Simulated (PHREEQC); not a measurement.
Predominance of Fe at 40 °C: total Fe 1e-06 mol/kgw, in an inert sodium salt; pH is set by adding NaOH or an inert acid, and the ionic strength runs from 0.10 to 0.23 mol/kgw over the map. No CO2 enters from the air. The second axis is log10 of total F in mol/kgw; Fe is present as Fe(3), under 0.21 atm of O2. Solids allowed: Goethite. Others were left out.  Each point names the form that holds most of the Fe.

Equilibrium calculation in PHREEQC: ion-association model, wateq4f.dat.

```
log total F | pH from 1 to 9 in steps of 0.5
  -2.6 | C C D D D A A A A A A A A A A A A
  -3.1 | C C C D A A A A A A A A A A A A A
  -3.6 | C C C A A A A A A A A A A A A A A
  -4.1 | B C C A A A A A A A A A A A A A A
  -4.6 | B B A A A A A A A A A A A A A A A
  -5.1 | B B A A A A A A A A A A A A A A A
  -5.6 | B B A A A A A A A A A A A A A A A
  -6.1 | B B A A A A A A A A A A A A A A A
  -6.6 | B B A A A A A A A A A A A A A A A
  -7.1 | B B A A A A A A A A A A A A A A A
  -7.6 | B B A A A A A A A A A A A A A A A
  -8.1 | B B A A A A A A A A A A A A A A A
  -8.6 | B B A A A A A A A A A A A A A A A
```

Key: A = Goethite (solid), B = Fe+3, C = FeF+2, D = FeF2+.

Phases and species missing from the database can't appear, and slow reactions may keep a real system off this map. Constants without temperature data keep their 25 °C values here. Fluoro complexes past AlF4- and FeF3 are missing from the database.
